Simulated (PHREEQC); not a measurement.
PHREEQC input (ion-association model, wateq4f.dat):

```
SOLUTION_SPECIES
  PO4-3 + 3H+ = H3PO4  # constants of phreeqc.dat
    -log_k 21.721
    -delta_h -10.1 kJ
SOLUTION 1
  temp 20
  units mol/kgw
  pH 7 charge
  S(6) 0.0015
  Ca 0.0015
  P 0.012
  Na 0.024
  Cl 0.77
  K 0.77
END
```

Output (species under 1e-10 mol/kgw left out):

```
Initial solution 1.

-----------------------------Solution composition------------------------------

	Elements           Molality       Moles

	Ca                1.500e-03   1.500e-03
	Cl                7.700e-01   7.700e-01
	K                 7.700e-01   7.700e-01
	Na                2.400e-02   2.400e-02
	P                 1.200e-02   1.200e-02
	S(6)              1.500e-03   1.500e-03

----------------------------Description of solution----------------------------

                                       pH  =   8.360      Charge balance
                                       pe  =   4.000
                        Activity of water  =   0.973
                 Ionic strength (mol/kgw)  =   8.042e-01
                       Mass of water (kg)  =   1.000e+00
                 Total alkalinity (eq/kg)  =   1.200e-02
                       Temperature (°C)  =  20.00
                  Electrical balance (eq)  =   6.899e-13
 Percent error, 100*(Cat-|An|)/(Cat+|An|)  =   0.00
                               Iterations  =   9
                                  Total H  = 1.110244e+02
                                  Total O  = 5.556022e+01

----------------------------Distribution of species----------------------------

                                               Log       Log       Log    mole V
   Species          Molality    Activity  Molality  Activity     Gamma  cm³/mol

   OH-             2.531e-06   1.513e-06    -5.597    -5.820    -0.224     (0)
   H+              5.817e-09   4.368e-09    -8.235    -8.360    -0.124      0.00
   H2O             5.551e+01   9.732e-01     1.744    -0.012     0.000     18.05
Ca            1.500e-03
   Ca+2            1.125e-03   2.814e-04    -2.949    -3.551    -0.602     (0)
   CaHPO4          1.946e-04   2.342e-04    -3.711    -3.630     0.080     (0)
   CaPO4-          1.726e-04   1.153e-04    -3.763    -3.938    -0.175     (0)
   CaSO4           6.324e-06   7.610e-06    -5.199    -5.119     0.080     (0)
   CaH2PO4+        1.181e-06   7.889e-07    -5.928    -6.103    -0.175     (0)
   CaOH+           1.518e-08   1.040e-08    -7.819    -7.983    -0.164     (0)
Cl            7.700e-01
   Cl-             7.700e-01   4.731e-01    -0.114    -0.325    -0.212     (0)
K             7.700e-01
   K+              7.671e-01   4.713e-01    -0.115    -0.327    -0.212     (0)
   KHPO4-          2.297e-03   1.534e-03    -2.639    -2.814    -0.175     (0)
   KSO4-           6.451e-04   4.308e-04    -3.190    -3.366    -0.175     (0)
Na            2.400e-02
   Na+             2.390e-02   1.699e-02    -1.622    -1.770    -0.148     (0)
   NaHPO4-         8.282e-05   5.531e-05    -4.082    -4.257    -0.175     (0)
   NaSO4-          1.755e-05   1.172e-05    -4.756    -4.931    -0.175     (0)
P             1.200e-02
   HPO4-2          9.063e-03   1.670e-03    -2.043    -2.777    -0.735     (0)
   KHPO4-          2.297e-03   1.534e-03    -2.639    -2.814    -0.175     (0)
   CaHPO4          1.946e-04   2.342e-04    -3.711    -3.630     0.080     (0)
   H2PO4-          1.810e-04   1.209e-04    -3.742    -3.918    -0.175     (0)
   CaPO4-          1.726e-04   1.153e-04    -3.763    -3.938    -0.175     (0)
   NaHPO4-         8.282e-05   5.531e-05    -4.082    -4.257    -0.175     (0)
   PO4-3           7.002e-06   1.557e-07    -5.155    -6.808    -1.653     (0)
   CaH2PO4+        1.181e-06   7.889e-07    -5.928    -6.103    -0.175     (0)
S(6)          1.500e-03
   SO4-2           8.311e-04   1.422e-04    -3.080    -3.847    -0.767     (0)
   KSO4-           6.451e-04   4.308e-04    -3.190    -3.366    -0.175     (0)
   NaSO4-          1.755e-05   1.172e-05    -4.756    -4.931    -0.175     (0)
   CaSO4           6.324e-06   7.610e-06    -5.199    -5.119     0.080     (0)

------------------------------Saturation indices-------------------------------

  Phase               SI** log IAP   log K(293 K,   1 atm)

  Gypsum           -2.84     -7.42   -4.58  CaSO4:2H2O
  H2(g)           -24.72    -27.85   -3.13  H2
  H2O(g)           -1.65     -0.01    1.64  H2O
  Halite           -3.67     -2.09    1.57  NaCl
  Hydroxyapatite   10.31      7.34   -2.97  Ca5(PO4)3OH
  Mirabilite       -6.15     -7.50   -1.35  Na2SO4:10H2O
  O2(g)           -35.50    -38.35   -2.85  O2
  Portlandite     -10.04     13.15   23.19  Ca(OH)2
  Thenardite       -7.21     -7.39   -0.17  Na2SO4

**For a gas, SI = log10(fugacity). Fugacity = pressure * phi / 1 atm.
  For ideal gases, phi = 1.
```

No solid was allowed to form. The solution is supersaturated, for example in Hydroxyapatite, so a real one may precipitate; this is no full list. Caution: at this ionic strength the ion-association model is outside its range; a Pitzer model would be the better tool where its parameters exist. H3PO4, which wateq4f.dat lacks, is added to it with the constant of phreeqc.dat. Rows of some solids may be left out of the saturation table. The pe isn't typed and stays at its default of 4, so the indices of metals, sulfur and redox gases mean little.
